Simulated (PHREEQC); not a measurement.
Predominance of As at 40 °C: total As 0.001 mol/kgw, in an inert sodium salt; pH is set by adding NaOH or an inert acid, and the ionic strength runs from 0.0040 to 0.45 mol/kgw over the map. No CO2 enters from the air. The second axis is pe, inside the stability field of water, with full redox equilibrium. Solids allowed: Arsenolite, As_native. Others were left out.  Each point names the form that holds most of the As.

The numbers come from PHREEQC with the ion-association model, wateq4f.dat.

Question: Which form predominates at each of these points? (1) pH 9, pe 3 (Eh 0.19 V); (2) pH 3, pe 3 (Eh 0.19 V); (3) pH 4, pe 7 (Eh 0.43 V); (4) pH 1, pe 16 (Eh 0.99 V); (5) pH 1, pe 17 (Eh 1.06 V).

Answer: (1) HAsO4-2; (2) H3AsO3 (aq); (3) H2AsO4-; (4) H3AsO4 (aq); (5) H3AsO4 (aq).

Phases and species missing from the database can't appear, and slow reactions may keep a real system off this map. Constants without temperature data keep their 25 °C values here.
